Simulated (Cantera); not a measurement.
Carbon deposition, reforming and gasification: C2H6 + O2 + N2

Feed: 1 mol C2H6, 0.16 mol O2, 12 mol N2.

These are equilibrium values from Cantera (NASA tables, ideal gas, pure condensed phases), not measurements of a reactor. Candidate condensed phases: C, C6H6, C7H8, C8H18, H2O; 136 gas species. The ideal-gas law is rough above about 30 bar. The numbers say what is thermodynamically allowed, not how fast it happens.

Stable condensed phases:

```
T in °C \ P in Pa
               10       72      520     3700    27000   190000  1400000 10000000
   2727         A        A        A        A        B        B        B        B
   2527         A        A        B        B        B        B        B        B
   2327         A        B        B        B        B        B        B        B
   2127         B        B        B        B        B        B        B        B
   1927         B        B        B        B        B        B        B        B
   1727         B        B        B        B        B        B        B        B
   1527         B        B        B        B        B        B        B        B
   1327         B        B        B        B        B        B        B        B
   1127         B        B        B        B        B        B        B        B
    927         B        B        B        B        B        B        B        B
    727         B        B        B        B        B        B        B        B
    527         B        B        B        B        B        B        B        B
```

A: gas only; B: C.
